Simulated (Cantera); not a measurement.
Standard-state values (1 bar) from the NASA 1993 polynomials, evaluated with Cantera. Values are per mole of reaction as written; species without (g) are pure solids or liquids, kept so even where they would boil at 1 bar.

Task: Between 523 and 773 K, where is each reaction favourable under standard conditions?
- BN + 4 HCl(g) = BCl3(g) + NH4Cl
- 2 B + 3 Cl2(g) + 2 NH4Cl = 8 HCl(g) + 2 BN

Result: 
- BN + 4 HCl(g) = BCl3(g) + NH4Cl: ΔG° is 98 kJ at 523 K and 186 kJ at 773 K; it stays positive (K < 1). ΔH° is -82 kJ and ΔS° -346 J/K at 773 K.
- 2 B + 3 Cl2(g) + 2 NH4Cl = 8 HCl(g) + 2 BN: ΔG° is -949 kJ at 523 K and -1100 kJ at 773 K; it stays negative (K > 1). ΔH° is -643 kJ and ΔS° 591 J/K at 773 K.
